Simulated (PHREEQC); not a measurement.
PHREEQC input (Pitzer model, pitzer.dat):

```
SOLUTION 1
  temp 25
  units mol/kgw
  pH 7 charge
  Br 0.6
  Na 0.6
  Cl 1.96
  Sr 0.46
  Mg 0.52
END
```

Output:

```
Initial solution 1.

-----------------------------Solution composition------------------------------

	Elements           Molality       Moles

	Br                6.000e-01   6.000e-01
	Cl                1.960e+00   1.960e+00
	Mg                5.200e-01   5.200e-01
	Na                6.000e-01   6.000e-01
	Sr                4.600e-01   4.600e-01

----------------------------Description of solution----------------------------

                                       pH  =   5.934      Charge balance
                                       pe  =   4.000
    Specific Conductance (µS/cm,  25°C)  = 116774
                        Density (g/cm³)  =   1.13729
                               Volume (L)  =   1.04122
                        Activity of water  =   0.918
                 Ionic strength (mol/kgw)  =   3.540e+00
                       Mass of water (kg)  =   1.000e+00
                 Total alkalinity (eq/kg)  =   5.224e-16
                       Temperature (°C)  =  25.00
                  Electrical balance (eq)  =  -7.527e-14
 Percent error, 100*(Cat-|An|)/(Cat+|An|)  =  -0.00
                               Iterations  =   9
                         Gamma iterations  =   4
                      Osmotic coefficient  =   1.14232
                         Density of water  =   0.99704
                                  Total H  = 1.110124e+02
                                  Total O  = 5.550622e+01

----------------------------Distribution of species----------------------------

                                                    MacInnes  MacInnes
                                MacInnes       Log       Log       Log    mole V
   Species          Molality    Activity  Molality  Activity     Gamma  cm³/mol

   H+              6.346e-07   1.165e-06    -6.197    -5.934     0.264      0.00
   OH-             5.161e-08   7.977e-09    -7.287    -8.098    -0.811      1.50
   H2O             5.551e+01   9.183e-01     1.744    -0.037     0.000     18.07
Br            6.000e-01
   Br-             6.000e-01   4.095e-01    -0.222    -0.388    -0.166     25.95
Cl            1.960e+00
   Cl-             1.960e+00   1.123e+00     0.292     0.050    -0.242     19.67
Mg            5.200e-01
   Mg+2            5.200e-01   3.852e-01    -0.284    -0.414    -0.130    -18.87
   MgOH+           5.830e-07   4.713e-07    -6.234    -6.327    -0.092     (0)
Na            6.000e-01
   Na+             6.000e-01   6.242e-01    -0.222    -0.205     0.017      0.64
Sr            4.600e-01
   Sr+2            4.600e-01   2.247e-01    -0.337    -0.648    -0.311    -13.98

------------------------------Saturation indices-------------------------------

  Phase               SI** log IAP   log K(298 K,   1 atm)

  Bischofite       -5.13     -0.54    4.59  MgCl2:6H2O
  Brucite          -5.73    -16.61  -10.88  Mg(OH)2
  H2O(g)           -1.54     -0.04    1.50  H2O
  Halite           -1.74     -0.15    1.58  NaCl
  MgCl2_2H2O      -14.94     -0.39   14.56  MgCl2:2H2O
  MgCl2_4H2O       -7.44     -0.46    6.98  MgCl2:4H2O

**For a gas, SI = log10(fugacity). Fugacity = pressure * phi / 1 atm.
  For ideal gases, phi = 1.
```

This is a speciation only: nothing precipitates in the calculation. Rows of some solids may be left out of the saturation table. The pe isn't typed and stays at its default of 4, so the indices of metals, sulfur and redox gases mean little.
